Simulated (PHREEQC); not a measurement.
## Polishing slurry liquid: an equilibrium model

Dissolve 0.072 mol K2CO3, 0.0002 mol H4SiO4 and 0.01 mol CO2 per kg of water at 20 °C. Closed to the air; pH follows from the charge balance.

Computed with PHREEQC (ion-association model, phreeqc.dat).

Question: Give the saturation index SI = log(IAP/K) of Quartz (SiO2), SiO2(a) (SiO2), Chalcedony (SiO2), before anything precipitates. Which could form?

Answer: Quartz -0.42; SiO2(a) -1.72; Chalcedony -0.87. All of them are undersaturated. (pH 10.47.)

A positive SI says that a solid can form, not how fast.
